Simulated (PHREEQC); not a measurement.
Leach liquor: an equilibrium model

Dissolve 0.031 mol/kgw H2SO4, 0.00012 mol/kgw ZnSO4 and 0.00078 mol/kgw MgSO4 at 27 °C. Closed to the air; pH follows from the charge balance.

Equilibrium calculation in PHREEQC: ion-association model, wateq4f.dat.

Each row changes one thing in this solution. This is a speciation only: nothing precipitates in the calculation.

| case | pH | ionic strength (mol/kgw) | HSO4- (mol/kgw) | SO4-2 (mol/kgw) | Zn+2 (mol/kgw) | ZnSO4 (mol/kgw) | SI of Goslarite (ZnSO4:7H2O) | SI of Zincite(c) (ZnO) |
|---|---|---|---|---|---|---|---|---|
| as made | 1.46 | 0.0535 | 0.0209 | 0.0106 | 7.59e-5 | 4.06e-5 | -4.82 | -12.57 |
| MgSO4 from 0.00078 to 0.000858 mol/kgw | 1.46 | 0.0536 | 0.0209 | 0.0107 | 7.58e-5 | 4.06e-5 | -4.82 | -12.57 |
| H2SO4 from 0.031 to 0.0341 mol/kgw | 1.42 | 0.0576 | 0.0235 | 0.0112 | 7.55e-5 | 4.07e-5 | -4.82 | ? |
| 0.0031 mol/kgw KCl added | 1.46 | 0.0567 | 0.0208 | 0.0107 | 7.64e-5 | 3.98e-5 | -4.83 | -12.57 |
| H2SO4 from 0.031 to 0.155 mol/kgw | 0.85 | 0.202 | 0.133 | 0.0231 | 7.57e-5 | 3.75e-5 | -4.86 | -13.95 |
| H2SO4 left out | 6.46 | 0.00321 | 2.35e-8 | 0.000803 | 0.000107 | 1.26e-5 | -5.33 | -2.19 |
| diluted 10-fold with water | 2.31 | 0.00784 | 0.000872 | 0.00230 | 9.44e-6 | ? | -6.03 | -11.59 |
| MgSO4 left out | 1.45 | ? | 0.0207 | 0.0104 | 7.61e-5 | 4.04e-5 | -4.82 | -12.57 |
| ZnSO4 replaced by ZnI2 at the same molality | 1.46 | 0.0535 | 0.0209 | 0.0106 | 7.60e-5 | 4.05e-5 | -4.82 | -12.57 |

Some entries are withheld; supply them.


- H2SO4 from 0.031 to 0.0341 mol/kgw, SI of Zincite(c) (ZnO): -12.65
- diluted 10-fold with water, ZnSO4 (mol/kgw): 2.51e-6
- MgSO4 left out, ionic strength (mol/kgw): 0.0519
